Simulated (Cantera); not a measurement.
**Counterflow diffusion flame**

A counterflow diffusion flame at 0.350 bar, nozzles 20 mm apart: fuel side C₂H₄ = 1 (molar parts) at 300 K, oxidiser side O₂ : N₂ = 0.17 : 0.83 (molar parts) at 425 K, fuel mass flux 1 times the oxidiser's; mixture-averaged transport, no radiation.

Model: GRI-Mech 3.0 (53 species, 325 reactions), integrated in Cantera. GRI-Mech 3.0 was tuned for natural gas; its chemistry of ethylene as a main component is partial and can be far from experiment. GRI-Mech 3.0 has no aromatics or soot, which form on the fuel side of real flames. The maximum strain rate includes the flame's own expansion and is several times the mean. A flux with no burning solution from the previous one only brackets extinction.

```tsv
oxidiser flux (kg/m²/s)	max strain (1/s)	mean strain (1/s)	T max (K)	peak x OH	peak x H	peak x NO	peak x CO	peak x C₂H₂
0.087	176	26.4	1886	0.00500	0.00637	0.000174	0.0677	0.0678
0.12	231	36.4	1866	0.00480	0.00655	0.000155	0.0676	0.0663
0.18	328	54.5	1843	0.00457	0.00676	0.000131	0.0685	0.0642
0.25	434	75.7	1819	0.00430	0.00682	0.000108	0.0700	0.0616
0.35	580	106	1790	0.00397	0.00678	8.36e-5	0.0727	0.0581
0.5	785	151	1751	0.00350	0.00651	5.68e-5	0.0773	0.0527
0.71	1050	215	1695	0.00286	0.00585	3.07e-5	0.0843	0.0451
1	1380	303	1598	0.00180	0.00417	7.59e-6	0.0955	0.0322
```
x: mole fraction; the columns are a selection and need not sum to one.

At the next flux tried, 1.4 kg/m²/s, no burning solution was found from the previous one.
